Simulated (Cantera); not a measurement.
Cantera with NASA thermochemical tables; ideal gases at 1 bar, condensed phases pure. Values are per mole of reaction as written; species without (g) are pure solids or liquids, kept so even where they would boil at 1 bar.

Task: Between 350 and 650 K, where is each reaction favourable under standard conditions?
- Hg + NO2(g) = HgO + NO(g)

Result: 
- Hg + NO2(g) = HgO + NO(g): ΔG° is -21 kJ at 350 K and -12 kJ at 650 K; it stays negative (K > 1). ΔH° is -30 kJ and ΔS° -27 J/K at 650 K.
